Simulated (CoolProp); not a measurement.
A single-stage vapour-compression cycle with the fluid: evaporating at 215.15 K (dew point), condensing at 258.15 K (bubble point), superheat 8 K, subcooling 2 K, compressor efficiency 0.75, no pressure losses. The same conditions are run with several fluids, on thermodynamics alone (safety and materials aside).

The numbers come from the reference Helmholtz-energy equation of state of each fluid (chlorine: Thol 2021; R1234yf: Lemmon 2022; R143a: Lemmon and Jacobsen 2000; carbonyl sulfide: Lemmon 2006; R407C: Lemmon 2003; R410A: Lemmon 2003) in CoolProp. Blends and air are pseudo-pure fits.

```json
[
 {"fluid": "chlorine", "cooling COP": "3.04", "pressure ratio": "7.10", "discharge temperature (K)": "406.2", "refrigerating effect (kJ/kg)": "265", "volumetric capacity (kJ/m³)": "314"},
 {"fluid": "R1234yf", "cooling COP": "3.19", "pressure ratio": "7.75", "discharge temperature (K)": "285.8", "refrigerating effect (kJ/kg)": "152", "volumetric capacity (kJ/m³)": "225"},
 {"fluid": "R143a", "cooling COP": "3.16", "pressure ratio": "6.39", "discharge temperature (K)": "297.1", "refrigerating effect (kJ/kg)": "185", "volumetric capacity (kJ/m³)": "510"},
 {"fluid": "carbonyl sulfide", "cooling COP": "3.14", "pressure ratio": "5.83", "discharge temperature (K)": "352.9", "refrigerating effect (kJ/kg)": "270", "volumetric capacity (kJ/m³)": "618"},
 {"fluid": "R407C", "cooling COP": "2.65", "pressure ratio": "10.8", "discharge temperature (K)": "326.9", "refrigerating effect (kJ/kg)": "206", "volumetric capacity (kJ/m³)": "305"},
 {"fluid": "R410A", "cooling COP": "3.12", "pressure ratio": "6.74", "discharge temperature (K)": "322.2", "refrigerating effect (kJ/kg)": "227", "volumetric capacity (kJ/m³)": "654"}
]
```
